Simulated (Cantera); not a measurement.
Standard-state values (1 bar) from the NASA 1993 polynomials, evaluated with Cantera. Values are per mole of reaction as written; species without (g) are pure solids or liquids, kept so even where they would boil at 1 bar.

Problem. Between 1500 and 1650 K, where is each reaction favourable under standard conditions?
- Li2O + H2O(g) → 2 Li(g) + H2O2(g)

Solution. 
- Li2O + H2O(g) → 2 Li(g) + H2O2(g): ΔG° is 612 kJ at 1500 K and 573 kJ at 1650 K; it stays positive (K < 1). ΔH° is 992 kJ and ΔS° 254 J/K at 1650 K.
